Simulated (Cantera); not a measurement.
Input (Python, Cantera) and output of one run.

```python
import numpy as np
import cantera as ct

gas_names = [...]  # 87 gases of nasa_gas.yaml made of C, H, Si
cond_names = """
    C(gr) C6H6(L) C7H8(L) C8H18(L),n-octa Si(cr) Si(L) SiC(b)
""".split()


# ... load() reads the species with a 1 bar reference pressure and builds the phases ...
atoms = {
    'SiH4': {'Si': 1, 'H': 4},
    'CH4': {'C': 1, 'H': 4},
    'H2': {'H': 2},
}
top_T = {'C(gr)': 4500, 'SiC(b)': 3050}  # K; cautious upper limits of use, not melting points


# ... equilibrate(T, P, feed) seeds the gas with the atoms and calls Mixture.equilibrate('TP', solver="vcs", rtol=1e-11, max_steps=5000) ...
results = []
feed = {'SiH4': 1, 'CH4': 0.018, 'H2': 840}  # mol
for P in [100, 270, 720, 1900, 5200, 14000, 37000, 100000]:
    for T in [998, 1073, 1148, 1223, 1298, 1373, 1448, 1523, 1598, 1673, 1748, 1823, 1898, 1973]:
        mix = equilibrate(T, P, feed)
        results.append((T, P, feed, dict(zip(mix.species_names, mix.species_moles))))

for T, P, feed, n in results:
    print(f"{T:7g} {P:10.4g}  " + (" + ".join(c for c in cond_names if n.get(c, 0) > 1e-12) or "gas only"))
```

Output:

```
    998        100  Si(cr) + SiC(b)
   1073        100  Si(cr) + SiC(b)
   1148        100  Si(cr) + SiC(b)
   1223        100  Si(cr) + SiC(b)
   1298        100  Si(cr) + SiC(b)
   1373        100  Si(cr) + SiC(b)
   1448        100  Si(cr) + SiC(b)
   1523        100  Si(cr) + SiC(b)
   1598        100  Si(cr) + SiC(b)
   1673        100  Si(cr) + SiC(b)
   1748        100  SiC(b)
   1823        100  SiC(b)
   1898        100  gas only
   1973        100  gas only
    998        270  Si(cr) + SiC(b)
   1073        270  Si(cr) + SiC(b)
   1148        270  Si(cr) + SiC(b)
   1223        270  Si(cr) + SiC(b)
   1298        270  Si(cr) + SiC(b)
   1373        270  Si(cr) + SiC(b)
   1448        270  Si(cr) + SiC(b)
   1523        270  Si(cr) + SiC(b)
   1598        270  Si(cr) + SiC(b)
   1673        270  Si(cr) + SiC(b)
   1748        270  Si(L) + SiC(b)
   1823        270  SiC(b)
   1898        270  gas only
   1973        270  gas only
    998        720  Si(cr) + SiC(b)
   1073        720  Si(cr) + SiC(b)
   1148        720  Si(cr) + SiC(b)
   1223        720  Si(cr) + SiC(b)
   1298        720  Si(cr) + SiC(b)
   1373        720  Si(cr) + SiC(b)
   1448        720  Si(cr) + SiC(b)
   1523        720  Si(cr) + SiC(b)
   1598        720  Si(cr) + SiC(b)
   1673        720  Si(cr) + SiC(b)
   1748        720  Si(L) + SiC(b)
   1823        720  Si(L) + SiC(b)
   1898        720  SiC(b)
   1973        720  gas only
    998       1900  Si(cr) + SiC(b)
   1073       1900  Si(cr) + SiC(b)
   1148       1900  Si(cr) + SiC(b)
   1223       1900  Si(cr) + SiC(b)
   1298       1900  Si(cr) + SiC(b)
   1373       1900  Si(cr) + SiC(b)
   1448       1900  Si(cr) + SiC(b)
   1523       1900  Si(cr) + SiC(b)
   1598       1900  Si(cr) + SiC(b)
   1673       1900  Si(cr) + SiC(b)
   1748       1900  Si(L) + SiC(b)
   1823       1900  Si(L) + SiC(b)
   1898       1900  Si(L) + SiC(b)
   1973       1900  gas only
    998       5200  Si(cr) + SiC(b)
   1073       5200  Si(cr) + SiC(b)
   1148       5200  Si(cr) + SiC(b)
   1223       5200  Si(cr) + SiC(b)
   1298       5200  Si(cr) + SiC(b)
   1373       5200  Si(cr) + SiC(b)
   1448       5200  Si(cr) + SiC(b)
   1523       5200  Si(cr) + SiC(b)
   1598       5200  Si(cr) + SiC(b)
   1673       5200  Si(cr) + SiC(b)
   1748       5200  Si(L) + SiC(b)
   1823       5200  Si(L) + SiC(b)
   1898       5200  Si(L) + SiC(b)
   1973       5200  Si(L) + SiC(b)
    998    1.4e+04  Si(cr) + SiC(b)
   1073    1.4e+04  Si(cr) + SiC(b)
   1148    1.4e+04  Si(cr) + SiC(b)
   1223    1.4e+04  Si(cr) + SiC(b)
   1298    1.4e+04  Si(cr) + SiC(b)
   1373    1.4e+04  Si(cr) + SiC(b)
   1448    1.4e+04  Si(cr) + SiC(b)
   1523    1.4e+04  Si(cr) + SiC(b)
   1598    1.4e+04  Si(cr) + SiC(b)
   1673    1.4e+04  Si(cr) + SiC(b)
   1748    1.4e+04  Si(L) + SiC(b)
   1823    1.4e+04  Si(L) + SiC(b)
   1898    1.4e+04  Si(L) + SiC(b)
   1973    1.4e+04  Si(L) + SiC(b)
    998    3.7e+04  Si(cr) + SiC(b)
   1073    3.7e+04  Si(cr) + SiC(b)
   1148    3.7e+04  Si(cr) + SiC(b)
   1223    3.7e+04  Si(cr) + SiC(b)
   1298    3.7e+04  Si(cr) + SiC(b)
   1373    3.7e+04  Si(cr) + SiC(b)
   1448    3.7e+04  Si(cr) + SiC(b)
   1523    3.7e+04  Si(cr) + SiC(b)
   1598    3.7e+04  Si(cr) + SiC(b)
   1673    3.7e+04  Si(cr) + SiC(b)
   1748    3.7e+04  Si(L) + SiC(b)
   1823    3.7e+04  Si(L) + SiC(b)
   1898    3.7e+04  Si(L) + SiC(b)
   1973    3.7e+04  Si(L) + SiC(b)
    998      1e+05  Si(cr)
   1073      1e+05  Si(cr)
   1148      1e+05  Si(cr)
   1223      1e+05  Si(cr)
   1298      1e+05  Si(cr)
   1373      1e+05  Si(cr) + SiC(b)
   1448      1e+05  Si(cr) + SiC(b)
   1523      1e+05  Si(cr) + SiC(b)
   1598      1e+05  Si(cr) + SiC(b)
   1673      1e+05  Si(cr) + SiC(b)
   1748      1e+05  Si(L) + SiC(b)
   1823      1e+05  Si(L) + SiC(b)
   1898      1e+05  Si(L)
   1973      1e+05  Si(L)
```

These are equilibrium values from Cantera (NASA tables, ideal gas, pure condensed phases), not measurements of a reactor. Mutual solubility and eutectic melting of coexisting phases are not modelled.
